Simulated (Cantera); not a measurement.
A perfectly stirred reactor is fed with 9.74 % C2H6, 20.1 % O2, 70.2 % N2, equivalence ratio 1.7, at 7500 Torr; it is adiabatic with a 648 K inlet, and is followed from long to short residence time, starting on the burning branch (τ in s: 0.074, 0.032, 0.014, 0.006, 0.0026, 0.0011, 0.00049, 0.00021, 9.2e-05, 4e-05, 1.7e-05, 7.5e-06).

Model: GRI-Mech 3.0 (53 species, 325 reactions), integrated in Cantera.

Q: Predict: blow-out, bracketed by the residence times tried; x(C2H6) at τ = 74.0 ms; x(O2) at τ = 74.0 ms; x(CH2CO) at τ = 74.0 ms; x(H2O) at τ = 74.0 ms; x(CO2) at τ = 74.0 ms; x(C2H6) at τ = 0.490 ms; x(O2) at τ = 0.490 ms; x(CH2CO) at τ = 0.490 ms; x(H2O) at τ = 0.490 ms; x(CO2) at τ = 0.490 ms.

A: 
```json
{
 "blow_out_bracketed_by_the_residence_times_tried": "burning at 40.0 µs, out at 17.0 µs",
 "x(C2H6) at τ = 74.0 ms": "3.56e-7",
 "x(O2) at τ = 74.0 ms": "2.99e-5",
 "x(CH2CO) at τ = 74.0 ms": "9.62e-7",
 "x(H2O) at τ = 74.0 ms": "0.140",
 "x(CO2) at τ = 74.0 ms": "0.0343",
 "x(C2H6) at τ = 0.490 ms": "5.40e-5",
 "x(O2) at τ = 0.490 ms": "0.00260",
 "x(CH2CO) at τ = 0.490 ms": "8.29e-5",
 "x(H2O) at τ = 0.490 ms": "0.156",
 "x(CO2) at τ = 0.490 ms": "0.0389"
}
```
